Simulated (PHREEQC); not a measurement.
A solution holds 110 mmol/kgw CuCl2, 0.31 mmol/kgw HCl and 0.18 mmol/kgw H3BO3, at 25 °C. It is in equilibrium with CO2 at log p = -3.5 (atm). Otherwise closed; pH follows from the charge balance.

Equilibrium calculation in PHREEQC: ion-association model, wateq4f.dat.

Give the saturation index SI = log(IAP/K) of Atacamite (Cu2(OH)3Cl), Cu(OH)2 (Cu(OH)2), Malachite (Cu2(OH)2CO3), Tenorite (CuO), before anything precipitates. Which could form?

Atacamite -0.51; Cu(OH)2 -2.99; Malachite -5.17; Tenorite -1.97. All of them are undersaturated. (pH 3.61.)
